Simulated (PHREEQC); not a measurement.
PHREEQC input (ion-association model, phreeqc.dat):

```
SOLUTION 1
  temp 25
  units mmol/kgw
  pH 7 charge
  Cl 5.4
  Cu(2) 2.7
  B 0.606
  F 0.224
END
```

Output (species under 1e-10 mol/kgw left out):

```
Initial solution 1.

-----------------------------Solution composition------------------------------

	Elements           Molality       Moles

	B                 6.060e-04   6.060e-04
	Cl                5.400e-03   5.400e-03
	Cu(2)             2.700e-03   2.700e-03
	F                 2.240e-04   2.240e-04

----------------------------Description of solution----------------------------

                                       pH  =   3.773      Charge balance
                                       pe  =   4.000
    Specific Conductance (µS/cm,  25°C)  = 710
                        Density (g/cm³)  =   0.99740
                               Volume (L)  =   1.00302
                        Activity of water  =   1.000
                 Ionic strength (mol/kgw)  =   8.217e-03
                       Mass of water (kg)  =   1.000e+00
                 Total alkalinity (eq/kg)  =  -2.240e-04
                       Temperature (°C)  =  25.00
                  Electrical balance (eq)  =   8.444e-14
 Percent error, 100*(Cat-|An|)/(Cat+|An|)  =   0.00
                               Iterations  =  10
                                  Total H  = 1.110145e+02
                                  Total O  = 5.550803e+01

----------------------------Distribution of species----------------------------

                                               Log       Log       Log    mole V
   Species          Molality    Activity  Molality  Activity     Gamma  cm³/mol

   H+              1.834e-04   1.686e-04    -3.737    -3.773    -0.036      0.00
   H2O             5.551e+01   9.998e-01     1.744    -0.000     0.000     18.07
B             6.060e-04
   H3BO3           6.058e-04   6.070e-04    -3.218    -3.217     0.001     39.23
   BF2(OH)2-       1.241e-07   1.129e-07    -6.906    -6.947    -0.041     (0)
   BF(OH)3-        4.272e-08   3.886e-08    -7.369    -7.411    -0.041     (0)
   BF3OH-          3.691e-09   3.357e-09    -8.433    -8.474    -0.041     (0)
   H2BO3-          2.277e-09   2.071e-09    -8.643    -8.684    -0.041     (0)
   BF4-            4.078e-10   3.709e-10    -9.390    -9.431    -0.041     (0)
Cl            5.400e-03
   Cl-             5.373e-03   4.882e-03    -2.270    -2.311    -0.042     18.13
   CuCl+           2.686e-05   2.442e-05    -4.571    -4.612    -0.041      0.69
   CuCl2           6.391e-08   6.403e-08    -7.194    -7.194     0.001     31.02
Cu(2)         2.700e-03
   Cu+2            2.667e-03   1.858e-03    -2.574    -2.731    -0.157    -26.43
   CuCl+           2.686e-05   2.442e-05    -4.571    -4.612    -0.041      0.69
   CuF+            5.978e-06   5.438e-06    -5.223    -5.265    -0.041     (0)
   CuOH+           1.212e-07   1.102e-07    -6.917    -6.958    -0.041     (0)
   CuCl2           6.391e-08   6.403e-08    -7.194    -7.194     0.001     31.02
   Cu2(OH)2+2      7.760e-09   5.313e-09    -8.110    -8.275    -0.165     (0)
   Cu(OH)2         1.362e-09   1.365e-09    -8.866    -8.865     0.001     (0)
F             2.240e-04
   F-              1.771e-04   1.608e-04    -3.752    -3.794    -0.042     -1.26
   HF              4.059e-05   4.067e-05    -4.392    -4.391     0.001     12.50
   CuF+            5.978e-06   5.438e-06    -5.223    -5.265    -0.041     (0)
   BF2(OH)2-       1.241e-07   1.129e-07    -6.906    -6.947    -0.041     (0)
   BF(OH)3-        4.272e-08   3.886e-08    -7.369    -7.411    -0.041     (0)
   HF2-            2.758e-08   2.509e-08    -7.559    -7.601    -0.041     22.12
   BF3OH-          3.691e-09   3.357e-09    -8.433    -8.474    -0.041     (0)
   BF4-            4.078e-10   3.709e-10    -9.390    -9.431    -0.041     (0)

------------------------------Saturation indices-------------------------------

  Phase               SI** log IAP   log K(298 K,   1 atm)

  H2(g)           -15.60    -18.70   -3.10  H2
  H2O(g)           -1.50     -0.00    1.50  H2O
  O2(g)           -52.10    -54.99   -2.89  O2

**For a gas, SI = log10(fugacity). Fugacity = pressure * phi / 1 atm.
  For ideal gases, phi = 1.
```

Precipitation was switched off in this run. Species that the database lacks are ignored. Real BF4- forms and hydrolyses slowly; the run takes it at equilibrium. Rows of some solids may be left out of the saturation table. The pe isn't typed and stays at its default of 4, so the indices of metals, sulfur and redox gases mean little.
